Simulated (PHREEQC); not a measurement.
Solution A (0.012 mol H2SO4, 0.008 mol ZnSO4 and 3.6e-05 mol Fe2(SO4)3 per kg of water) is mixed with solution B (3.6 mmol/kgw CuCl2, 52 mmol/kgw HCl and 0.53 mmol/kgw H3BO3) at 20 °C; shares are by mass of water, 1 kg in all. Oxygen alone is held at its pressure in air (log pO2 = -0.68). No CO2 enters from the air. Solids allowed: Goethite, Zn(OH)2(e). Others were left out.

The series has 11 steps of share of solution B, from 0 to 1.

All values are PHREEQC results (ion-association model, phreeqc.dat), not measurements.

Which solids form, in which order, and at which step of the series does each first stand?

Goethite from the start (pH 1.84), last present at share of solution B = 0.2.

Species that the database lacks are ignored.
